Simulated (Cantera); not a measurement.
Si + CO2 + H2 + H2O (thermal oxidation and active oxidation of silicon)

A closed system holds: 1 mol Si, 0.38 mol CO2, 35 mol H2, a varied amount of H2O, held at 0.190 bar.

Cantera equilibrium calculation (NASA polynomials, part measured and part estimated; ideal gas, pure solids and liquids). Candidate condensed phases: C, C6H6, C7H8, C8H18, H2O, Si, SiC, SiO2; 123 gas species. Mutual solubility and eutectic melting of coexisting phases are not modelled. The tables hold silica as quartz up to 1696 K and as liquid above; real silica turns to tridymite and cristobalite and melts near 1996 K. Gases not in the tables: Si(OH)4. Kinetics and transport are ignored.

Map the stable condensed phases over T = 1400, 1450, 1500, 1550, 1600, 1650, 1700, 1750, 1800, 1850, 1900, 1950 °C and n(H2O) in mol = 0.48, 0.6, 0.76, 0.95, 1.2, 1.5, 1.9, 2.4, 3.


```
T in °C \ n(H2O) in mol
         0.48  0.6 0.76 0.95  1.2  1.5  1.9  2.4    3
   1950     A    B    B    B    B    B    B    B    B
   1900     A    B    B    B    B    B    B    B    B
   1850     A    B    B    B    B    B    B    B    B
   1800     A    B    B    B    B    B    B    C    C
   1750     D    E    B    B    B    C    C    C    C
   1700     E    E    B    C    C    C    C    C    C
   1650     E    E    B    C    C    C    C    C    C
   1600     E    E    C    C    C    C    C    C    C
   1550     E    E    C    C    C    C    C    C    C
   1500     E    E    C    C    C    C    C    C    C
   1450     E    E    C    C    C    C    C    C    C
   1400     E    E    C    C    C    C    C    C    C
```
A: Si; B: gas only; C: SiO2; D: Si + SiC; E: SiC.
